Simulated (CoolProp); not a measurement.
The fluid at 298.15 K and 0.13 MPa expands adiabatically to 0.0672 MPa with isentropic efficiency 1. The same conditions are run with several fluids, on thermodynamics alone (safety and materials aside).

Model: reference Helmholtz-energy equation of state of each fluid (1-butene: Lemmon 2005; nitrogen: Span 2000; sulfur dioxide: Gao 2016; CH2F2 (R32): Tillner-Roth 1997), in CoolProp.

### Question
Rank 1-butene, nitrogen, sulfur dioxide, CH2F2 (R32) by work (kJ/kg), highest first.

### Answer
nitrogen (53.2), CH2F2 (R32) (29.0), 1-butene (27.3), sulfur dioxide (23.3)

```csv
fluid,final temperature (K),final density (kg/m³)
1-butene,278.3,1.67
nitrogen,246.9,0.918
sulfur dioxide,259.0,2.04
CH2F2 (R32),261.1,1.63
```
